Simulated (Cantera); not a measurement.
Cantera with NASA thermochemical tables; ideal gases at 1 bar, condensed phases pure. Values are per mole of reaction as written; species without (g) are pure solids or liquids, kept so even where they would boil at 1 bar.

6 HI(g) + 3 Mg(OH)2 → 6 H2(g) + 3 MgI2 + 2 O3(g)

| T (K) | ΔH° (kJ) | ΔS° (J/K) | ΔG° (kJ) | log10 K | condensed phases |
|---|---|---|---|---|---|
| 300 | 1798.8 | 222.4 | 1732.1 | -301.57 | Mg(OH)2(s), MgI2(s) |
| 598 | (withheld) | (withheld) | (withheld) | (withheld) | Mg(OH)2(s), MgI2(s) |
| 648 | (withheld) | (withheld) | (withheld) | (withheld) | Mg(OH)2(s), MgI2(s) |
| 698 | 1814.6 | 258.4 | 1634.2 | -122.29 | Mg(OH)2(s), MgI2(s) |
| 748 | 1815.8 | 260.1 | 1621.3 | -113.21 | Mg(OH)2(s), MgI2(s) |
| 798 | 1817.0 | 261.6 | 1608.2 | -105.27 | Mg(OH)2(s), MgI2(s) |
| 848 | 1818.0 | 262.9 | 1595.1 | -98.25 | Mg(OH)2(s), MgI2(s) |
| 898 | 1819.0 | 264.0 | 1581.9 | -92.02 | Mg(OH)2(s), MgI2(s) |
| 948 | 1909.3 | 363.5 | 1564.7 | -86.21 | Mg(OH)2(s), MgI2(l) |
| 998 | 1911.9 | 366.2 | 1546.5 | -80.94 | Mg(OH)2(s), MgI2(l) |

Task: Fill in the missing entries.

Result: 
- 598, ΔH° (kJ): 1811.8
- 598, ΔS° (J/K): 254.1
- 598, ΔG° (kJ): 1659.9
- 598, log10 K: -144.98
- 648, ΔH° (kJ): 1813.3
- 648, ΔS° (J/K): 256.4
- 648, ΔG° (kJ): 1647.1
- 648, log10 K: -132.77
